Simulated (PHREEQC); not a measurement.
PHREEQC input (ion-association model, phreeqc.dat):

```
SOLUTION 1
  temp 10
  units mol/kgw
  pH 7 charge
  F 0.07481
  N(-3) 0.00081
  Si 0.00032
  S(6) 0.029
  K 0.029
END
```

Output (species under 1e-08 mol/kgw left out):

```
Initial solution 1.

-----------------------------Solution composition------------------------------

	Elements           Molality       Moles

	F                 7.481e-02   7.481e-02
	K                 2.900e-02   2.900e-02
	N(-3)             8.100e-04   8.100e-04
	S(6)              2.900e-02   2.900e-02
	Si                3.200e-04   3.200e-04

----------------------------Description of solution----------------------------

                                       pH  =   1.729      Charge balance
                                       pe  =   4.000
    Specific Conductance (µS/cm,  10°C)  = 7555
                        Density (g/cm³)  =   1.00341
                               Volume (L)  =   1.00205
                        Activity of water  =   0.997
                 Ionic strength (mol/kgw)  =   6.744e-02
                       Mass of water (kg)  =   1.000e+00
                 Total alkalinity (eq/kg)  =  -1.030e-01
                       Temperature (°C)  =  10.00
                  Electrical balance (eq)  =  -1.187e-16
 Percent error, 100*(Cat-|An|)/(Cat+|An|)  =  -0.00
                               Iterations  =  18
                                  Total H  = 1.111174e+02
                                  Total O  = 5.562222e+01

----------------------------Distribution of species----------------------------

                                               Log       Log       Log    mole V
   Species          Molality    Activity  Molality  Activity     Gamma  cm³/mol

   H+              2.209e-02   1.866e-02    -1.656    -1.729    -0.073      0.00
   H2O             5.551e+01   9.974e-01     1.744    -0.001     0.000     18.02
F             7.481e-02
   HF              6.714e-02   6.819e-02    -1.173    -1.166     0.007     11.64
   F-              3.981e-03   3.164e-03    -2.400    -2.500    -0.100     -1.49
   HF2-            8.858e-04   7.157e-04    -3.053    -3.145    -0.093     21.27
   SiF6-2          3.200e-04   1.386e-04    -3.495    -3.858    -0.363     41.93
K             2.900e-02
   K+              2.798e-02   2.229e-02    -1.553    -1.652    -0.099      8.57
   KSO4-           1.024e-03   8.345e-04    -2.990    -3.079    -0.089     33.72
N(-3)         8.100e-04
   NH4+            7.448e-04   5.826e-04    -3.128    -3.235    -0.107     17.46
   NH4SO4-         6.520e-05   5.268e-05    -4.186    -4.278    -0.093     32.39
S(6)          2.900e-02
   SO4-2           1.631e-02   7.020e-03    -1.788    -2.154    -0.366     12.49
   HSO4-           1.161e-02   9.378e-03    -1.935    -2.028    -0.093     39.08
   KSO4-           1.024e-03   8.345e-04    -2.990    -3.079    -0.089     33.72
   NH4SO4-         6.520e-05   5.268e-05    -4.186    -4.278    -0.093     32.39
Si            3.200e-04
   SiF6-2          3.200e-04   1.386e-04    -3.495    -3.858    -0.363     41.93

------------------------------Saturation indices-------------------------------

  Phase               SI** log IAP   log K(283 K,   1 atm)

  Chalcedony       -9.02    -12.76   -3.73  SiO2
  H2(g)           -11.49    -14.54   -3.05  H2
  H2O(g)           -1.91     -0.00    1.91  H2O
  NH3(g)          -13.36    -11.24    2.13  NH3
  O2(g)           -65.63    -68.40   -2.77  O2
  Quartz           -8.54    -12.76   -4.21  SiO2
  SiO2(a)          -9.92    -12.76   -2.84  SiO2

**For a gas, SI = log10(fugacity). Fugacity = pressure * phi / 1 atm.
  For ideal gases, phi = 1.
```

This is a speciation only: nothing precipitates in the calculation. Species that the database lacks are ignored. At this temperature some constants are extrapolated from 25 °C, and those without enthalpy data are left unchanged. SiF6-2 is the database's only silicon fluoride. Rows of some solids may be left out of the saturation table. The pe isn't typed and stays at its default of 4, so the indices of metals, sulfur and redox gases mean little. Solids whose constants lack an enthalpy keep their 25 °C log K in the table.
